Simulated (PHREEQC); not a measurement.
PHREEQC input (ion-association model, wateq4f.dat):

```
SOLUTION 1
  temp 25
  units mol/kgw
  pH 7 charge
  S(6) 0.04627
  Ni 0.00017
  Na 0.0002
END
```

Output (species under 1e-10 mol/kgw left out):

```
Initial solution 1.

-----------------------------Solution composition------------------------------

	Elements           Molality       Moles

	Na                2.000e-04   2.000e-04
	Ni                1.700e-04   1.700e-04
	S(6)              4.627e-02   4.627e-02

----------------------------Description of solution----------------------------

                                       pH  =   1.306      Charge balance
                                       pe  =   4.000
                        Activity of water  =   0.998
                 Ionic strength (mol/kgw)  =   7.282e-02
                       Mass of water (kg)  =   1.000e+00
                 Total alkalinity (eq/kg)  =  -9.200e-02
                       Temperature (°C)  =  25.00
                  Electrical balance (eq)  =  -4.004e-14
 Percent error, 100*(Cat-|An|)/(Cat+|An|)  =  -0.00
                               Iterations  =   9
                                  Total H  = 1.111044e+02
                                  Total O  = 5.569130e+01

----------------------------Distribution of species----------------------------

                                               Log       Log       Log    mole V
   Species          Molality    Activity  Molality  Activity     Gamma  cm³/mol

   H+              5.903e-02   4.949e-02    -1.229    -1.306    -0.077      0.00
   H2O             5.551e+01   9.982e-01     1.744    -0.001     0.000     18.07
Na            2.000e-04
   Na+             1.947e-04   1.560e-04    -3.711    -3.807    -0.096     (0)
   NaSO4-          5.295e-06   4.273e-06    -5.276    -5.369    -0.093     (0)
Ni            1.700e-04
   Ni+2            1.190e-04   4.861e-05    -3.924    -4.313    -0.389     (0)
   NiSO4           5.093e-05   5.179e-05    -4.293    -4.286     0.007     (0)
   Ni(SO4)2-2      3.721e-08   1.520e-08    -7.429    -7.818    -0.389     (0)
S(6)          4.627e-02
   HSO4-           3.297e-02   2.629e-02    -1.482    -1.580    -0.098     (0)
   SO4-2           1.324e-02   5.464e-03    -1.878    -2.262    -0.384     (0)
   NiSO4           5.093e-05   5.179e-05    -4.293    -4.286     0.007     (0)
   NaSO4-          5.295e-06   4.273e-06    -5.276    -5.369    -0.093     (0)
   Ni(SO4)2-2      3.721e-08   1.520e-08    -7.429    -7.818    -0.389     (0)

------------------------------Saturation indices-------------------------------

  Phase               SI** log IAP   log K(298 K,   1 atm)

  Bunsenite       -14.15     -1.70   12.45  NiO
  H2(g)           -10.61    -13.76   -3.15  H2
  H2O(g)           -1.51     -0.00    1.51  H2O
  Mirabilite       -8.77     -9.88   -1.11  Na2SO4:10H2O
  Morenosite       -4.22     -6.58   -2.36  NiSO4:7H2O
  Ni(OH)2         -12.50     -1.70   10.80  Ni(OH)2
  Ni4(OH)6SO4     -43.69    -11.69   32.00  Ni4(OH)6SO4
  O2(g)           -61.97    -64.86   -2.89  O2
  Retgersite       -4.54     -6.58   -2.04  NiSO4:6H2O
  Thenardite       -9.70     -9.88   -0.18  Na2SO4

**For a gas, SI = log10(fugacity). Fugacity = pressure * phi / 1 atm.
  For ideal gases, phi = 1.
```

No solid was allowed to form. Rows of some solids may be left out of the saturation table. The pe isn't typed and stays at its default of 4, so the indices of metals, sulfur and redox gases mean little.
